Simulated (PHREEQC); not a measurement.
Part of a PHREEQC output (ion-association model, phreeqc.dat) (species under 1e-09 mol/kgw left out):

```
Initial solution 1.

-----------------------------Solution composition------------------------------

	Elements           Molality       Moles

	Ca                3.800e-04   3.800e-04
	Cl                7.400e-04   7.400e-04
	F                 4.500e-03   4.500e-03
	Na                4.500e-03   4.500e-03
	S(6)              3.800e-04   3.800e-04
	Tma               7.400e-04   7.400e-04

----------------------------Description of solution----------------------------

                                       pH  =   7.411      Charge balance
                                       pe  =   4.000
    Specific Conductance (µS/cm,  25°C)  = 587
                        Density (g/cm³)  =   0.99736
                               Volume (L)  =   1.00297
                        Activity of water  =   1.000
                 Ionic strength (mol/kgw)  =   6.691e-03
                       Mass of water (kg)  =   1.000e+00
                 Total alkalinity (eq/kg)  =  -8.467e-18
                       Temperature (°C)  =  25.00
                  Electrical balance (eq)  =  -2.225e-14
 Percent error, 100*(Cat-|An|)/(Cat+|An|)  =  -0.00
                               Iterations  =   4
                                  Total H  = 1.110124e+02
                                  Total O  = 5.550774e+01

----------------------------Distribution of species----------------------------

                                               Log       Log       Log    mole V
   Species          Molality    Activity  Molality  Activity     Gamma  cm³/mol

   OH-             2.848e-07   2.608e-07    -6.545    -6.584    -0.038     -4.05
   H+              4.192e-08   3.880e-08    -7.378    -7.411    -0.034      0.00
   H2O             5.551e+01   9.998e-01     1.744    -0.000     0.000     18.07
Ca            3.800e-04
   Ca+2            3.680e-04   2.629e-04    -3.434    -3.580    -0.146    -17.98
   CaSO4           1.204e-05   1.206e-05    -4.919    -4.919     0.001      7.50
   CaOH+           1.226e-09   1.124e-09    -8.912    -8.949    -0.038     (0)
Cl            7.400e-04
   Cl-             7.400e-04   6.782e-04    -3.131    -3.169    -0.038     18.12
F             4.500e-03
   F-              4.490e-03   4.113e-03    -2.348    -2.386    -0.038     -1.27
   NaF             9.730e-06   9.745e-06    -5.012    -5.011     0.001      7.26
   HF              2.389e-07   2.393e-07    -6.622    -6.621     0.001     12.50
   HF2-            4.117e-09   3.776e-09    -8.385    -8.423    -0.038     22.11
Na            4.500e-03
   Na+             4.484e-03   4.118e-03    -2.348    -2.385    -0.037     -1.41
   NaF             9.730e-06   9.745e-06    -5.012    -5.011     0.001      7.26
   NaSO4-          5.789e-06   5.324e-06    -5.237    -5.274    -0.036     14.17
S(6)          3.800e-04
   SO4-2           3.622e-04   2.579e-04    -3.441    -3.588    -0.147     14.70
   CaSO4           1.204e-05   1.206e-05    -4.919    -4.919     0.001      7.50
   NaSO4-          5.789e-06   5.324e-06    -5.237    -5.274    -0.036     14.17
   HSO4-           1.061e-09   9.730e-10    -8.974    -9.012    -0.038     40.32
Tma           7.400e-04
   Tma+            7.400e-04   6.785e-04    -3.131    -3.168    -0.038     (0)

------------------------------Saturation indices-------------------------------

  Phase               SI** log IAP   log K(298 K,   1 atm)

  Fluorite          2.25     -8.35  -10.60  CaF2
  Gypsum           -2.59     -7.17   -4.58  CaSO4:2H2O
  H2(g)           -22.87    -25.97   -3.10  H2
  H2O(g)           -1.50     -0.00    1.50  H2O
  Halite           -7.12     -5.55    1.57  NaCl
  O2(g)           -37.54    -40.44   -2.89  O2

**For a gas, SI = log10(fugacity). Fugacity = pressure * phi / 1 atm.
  For ideal gases, phi = 1.
```

Problem. What share of the Ca does its main species hold, and what mean charge does dissolved Ca carry?

Solution. Ca+2 holds 97 % of the Ca; over all its species the charge per Ca is 1.94.

Precipitation was switched off in this run. Examples of supersaturated solids here: Fluorite. Others may be too. Complexes and solids missing from the database can't appear. (CH3)4N+ isn't in the database: it is added as a free cation with an ion size of 4 Å. Rows of some solids may be left out of the saturation table. The pe isn't typed and stays at its default of 4, so the indices of metals, sulfur and redox gases mean little. The printed conductance leaves out ions that have no diffusion coefficient in the database.
